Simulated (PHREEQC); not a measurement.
Consider water at 25 °C with 0.0085 mol KHF2, 8.8e-05 mol NH3 and 0.0021 mol H3AsO4 per kg of water. Closed to the air; pH follows from the charge balance.

All values are PHREEQC results (ion-association model, wateq4f.dat), not measurements.

Each row changes one thing in this solution. This is a speciation only: nothing precipitates in the calculation.

```csv
case,pH,ionic strength (mol/kgw),HF (mol/kgw),F- (mol/kgw),H2AsO4- (mol/kgw),H3AsO4 (mol/kgw)
as made,3.07,0.00953,0.00865,0.00746,0.00182,0.000281
temperature from 25 to 5 °C,2.96,0.00978,0.00814,0.00777,0.00181,0.000290
NH3 replaced by NH4HCO3 at the same molality,3.07,0.00953,0.00865,0.00746,0.00182,0.000281
temperature from 25 to 15 °C,3.01,0.00965,0.00841,0.00762,0.00181,0.000288
NH3 from 8.8e-05 to 0.00044 mol/kgw,3.09,0.00982,0.00840,0.00774,0.00183,0.000265
NH3 from 8.8e-05 to 8.8e-06 mol/kgw,3.06,0.00946,0.00871,0.00740,0.00181,0.000285
diluted 5-fold with water,3.26,0.00229,0.00147,0.00190,0.000381,3.92e-5
```

At this temperature some constants are extrapolated from 25 °C, and those without enthalpy data are left unchanged.
